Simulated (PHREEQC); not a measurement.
Part of a PHREEQC output (ion-association model, wateq4f.dat) (species under 1e-09 mol/kgw left out):

```
Initial solution 1.

-----------------------------Solution composition------------------------------

	Elements           Molality       Moles

	B                 7.700e-03   7.700e-03
	C(4)              1.027e-01   1.027e-01  Equilibrium with CO2(g)
	K                 6.939e-02   6.939e-02
	P                 1.300e-04   1.300e-04

----------------------------Description of solution----------------------------

                                       pH  =   6.569      Charge balance
                                       pe  =   4.000
                        Activity of water  =   0.997
                 Ionic strength (mol/kgw)  =   6.945e-02
                       Mass of water (kg)  =   1.000e+00
                 Total alkalinity (eq/kg)  =   6.926e-02
                       Total CO2 (mol/kg)  =   1.027e-01
                       Temperature (°C)  =  25.00
                  Electrical balance (eq)  =  -2.223e-16
 Percent error, 100*(Cat-|An|)/(Cat+|An|)  =  -0.00
                               Iterations  =   8
                                  Total H  = 1.111049e+02
                                  Total O  = 5.580437e+01

----------------------------Distribution of species----------------------------

                                               Log       Log       Log    mole V
   Species          Molality    Activity  Molality  Activity     Gamma  cm³/mol

   H+              3.208e-07   2.696e-07    -6.494    -6.569    -0.076      0.00
   OH-             4.695e-08   3.702e-08    -7.328    -7.432    -0.103     (0)
   H2O             5.551e+01   9.969e-01     1.744    -0.001     0.000     18.07
B             7.700e-03
   H3BO3           7.679e-03   7.802e-03    -2.115    -2.108     0.007     (0)
   H2BO3-          2.148e-05   1.666e-05    -4.668    -4.778    -0.110     (0)
C(4)          1.027e-01
   HCO3-           6.915e-02   5.600e-02    -1.160    -1.252    -0.092     (0)
   CO2             3.351e-02   3.405e-02    -1.475    -1.468     0.007     (0)
   CO3-2           2.265e-05   9.743e-06    -4.645    -5.011    -0.366     (0)
K             6.939e-02
   K+              6.939e-02   5.485e-02    -1.159    -1.261    -0.102     (0)
   KHPO4-          2.183e-06   1.768e-06    -5.661    -5.753    -0.092     (0)
P             1.300e-04
   H2PO4-          8.860e-05   7.175e-05    -4.053    -4.144    -0.092     (0)
   HPO4-2          3.921e-05   1.653e-05    -4.407    -4.782    -0.375     (0)
   KHPO4-          2.183e-06   1.768e-06    -5.661    -5.753    -0.092     (0)
   H3PO4           2.803e-09   2.848e-09    -8.552    -8.545     0.007     (0)

------------------------------Saturation indices-------------------------------

  Phase               SI** log IAP   log K(298 K,   1 atm)

  CO2(g)            0.00     -1.47   -1.47  CO2
  H2(g)           -21.14    -24.29   -3.15  H2
  H2O(g)           -1.51     -0.00    1.51  H2O
  O2(g)           -40.91    -43.81   -2.89  O2

**For a gas, SI = log10(fugacity). Fugacity = pressure * phi / 1 atm.
  For ideal gases, phi = 1.
```

Question: What share of the P does its main species hold, and what mean charge does dissolved P carry?

Answer: H2PO4- holds 68 % of the P; over all its species the charge per P is -1.30.

Precipitation was switched off in this run. Complexes and solids missing from the database can't appear. H3PO4, which wateq4f.dat lacks, is added to it with the constant of phreeqc.dat. Rows of some solids may be left out of the saturation table. The pe isn't typed and stays at its default of 4, so the indices of metals, sulfur and redox gases mean little.
